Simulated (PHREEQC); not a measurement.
Predominance of Ca at 40 °C: total Ca 2e-05 mol/kgw, Cl 0.00011, in an inert sodium salt; pH is set by adding NaOH or an inert acid, and the ionic strength runs from 0.10 to 0.42 mol/kgw over the map. No CO2 enters from the air. The second axis is log10 of total P in mol/kgw; Ca is present as Ca, under 0.21 atm of O2. Only these solids could form: Portlandite, Hydroxyapatite.  Each point names the form that holds most of the Ca.

Model: ion-association model, wateq4f.dat, run in PHREEQC.

```
log total P | pH from 1 to 9 in steps of 0.5
  -1.2 | aaaaaaaaaaacccbbb
 -1.53 | aaaaaaaaaaaaccbbb
 -1.87 | aaaaaaaaaaaaaabbb
  -2.2 | aaaaaaaaaaaaaabbb
 -2.53 | aaaaaaaaaaaaaabbb
 -2.87 | aaaaaaaaaaaaaaabb
  -3.2 | aaaaaaaaaaaaaaabb
 -3.53 | aaaaaaaaaaaaaaaab
 -3.87 | aaaaaaaaaaaaaaaab
  -4.2 | aaaaaaaaaaaaaaaaa
 -4.53 | aaaaaaaaaaaaaaaaa
 -4.87 | aaaaaaaaaaaaaaaaa
  -5.2 | aaaaaaaaaaaaaaaaa
```

Key: a = Ca+2, b = Hydroxyapatite (solid), c = CaHPO4 (aq).

Phases and species missing from the database can't appear, and slow reactions may keep a real system off this map. H3PO4, which wateq4f.dat lacks, is added to it with the constant of phreeqc.dat. Constants without temperature data keep their 25 °C values here.
